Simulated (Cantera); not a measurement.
Input: 1 mol acetone, 0.46 mol NH3, 1.6 mol H2, 1.9 mol CO2, held at 31.0 bar.

Points: T (K) = 1573, 1673, 1773, 1873, 1973, 2073, 2173, 2273, 2373, 2473, 2573, 2673.

Cantera's Mixture.equilibrate('TP', solver="vcs", rtol=1e-11, max_steps=5000) on the NASA tables stopped like this:

```
ERROR: FAILURE its = 5001!

*******************************************************************************
CanteraError thrown by MultiPhase::equilibrate:
VCS solver failed. Return code: -1
*******************************************************************************
```

### Question
What got this run through?

### Answer
Several could match; the one computed here: The failure is numerical, not chemical. The same input converged with solver="gibbs", rtol=1e-10, max_steps=50000, and the result passed a check of the equilibrium conditions:
```
log10 of partial pressures in bar; condensed amounts in mol
       T/K        H2        CO        N2       CH4       H2O         H       HCN     C(gr)
      1573     1.181     1.158    -0.153    -0.374    -0.644    -3.800    -2.249   0.05787
      1673     1.188     1.159    -0.158    -0.540    -0.903    -3.350    -1.987   0.05336
      1773     1.192     1.160    -0.163    -0.691    -1.135    -2.950    -1.755   0.05483
      1873     1.194     1.160    -0.167    -0.827    -1.342    -2.593    -1.550   0.05525
      1973     1.195     1.160    -0.173    -0.950    -1.529    -2.272    -1.367   0.05183
      2073     1.196     1.160    -0.181    -1.062    -1.697    -1.982    -1.204   0.04286
      2173     1.195     1.159    -0.190    -1.164    -1.850    -1.719    -1.057   0.02666
      2273     1.194     1.159    -0.203    -1.257    -1.990    -1.478    -0.926  0.001248
      2373     1.195     1.159    -0.207    -1.430    -2.026    -1.258    -0.892         0
      2473     1.194     1.158    -0.211    -1.599    -2.050    -1.055    -0.871         0
      2573     1.193     1.158    -0.214    -1.759    -2.067    -0.867    -0.855         0
      2673     1.192     1.158    -0.217    -1.909    -2.081    -0.694    -0.844         0
```

The gas is ideal and each condensed phase is pure. The feed counts by its element totals alone. The ideal-gas law is rough above about 30 bar.
